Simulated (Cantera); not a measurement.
Input: 1 mol CH3F, 0.64 mol Si, 0.19 mol H2, equilibrated at 3300 K and 470 Pa.

Method: chemical equilibrium by Gibbs-energy minimisation in Cantera with the NASA 1993 tables (ideal gas, pure condensed phases). Candidate condensed phases: C, C6H6, C7H8, C8H18, Si, SiC; 113 gas species. The tables' values for SiF, SiF2, SiF3 are old estimates; treat these amounts as uncertain. Kinetics and transport are ignored.

Base state: H 0.579, HF 0.116, Si 0.0958, F 0.0577, C 0.0447, C3 0.0360, SiF 0.0185, SiC2 0.0131 (mole fractions); condensed: gas only.

### Question
What changes in the equilibrium state with this change: 0.39 mol HCl added?

### Answer
```tsv
species	before	after
H	0.579	0.561
HF	0.116	0.100
Si	0.0958	0.0851
Cl	0	0.0690
SiC2	0.0131	0.0103
SiF	0.0185	0.0147
C3	0.0360	0.0299
C2	0.0125	0.0110
F	0.0577	0.0516
H2	0.0118	0.0111
C	0.0447	0.0421
HCl	0	0.00204
SiCl	0	7.30e-5
SiF3	0.000319	0.000203
SiF2	0.00832	0.00593
C5	0.000145	0.000107
```
The tables' values for SiF, SiF2, SiF3, SiCl are old estimates; treat these amounts as uncertain.

### Question
What changes in the equilibrium state with this change: temperature from 3300 K to 3375 K?

### Answer
```json
[
 {"species": "H", "before": "0.579", "after": "0.578"},
 {"species": "Si", "before": "0.0958", "after": "0.0996"},
 {"species": "HF", "before": "0.116", "after": "0.0952"},
 {"species": "F", "before": "0.0577", "after": "0.0769"},
 {"species": "C", "before": "0.0447", "after": "0.0605"},
 {"species": "SiC2", "before": "0.0131", "after": "0.00885"},
 {"species": "H2", "before": "0.0118", "after": "0.00811"},
 {"species": "C3", "before": "0.0360", "after": "0.0301"},
 {"species": "SiF", "before": "0.0185", "after": "0.0162"},
 {"species": "C2", "before": "0.0125", "after": "0.0139"},
 {"species": "C2H2 (acetylene)", "before": "0.000156", "after": "7.39e-5"},
 {"species": "SiF3", "before": "0.000319", "after": "0.000185"},
 {"species": "C5", "before": "0.000145", "after": "8.43e-5"},
 {"species": "Si2C", "before": "2.02e-5", "after": "1.22e-5"}
]
```
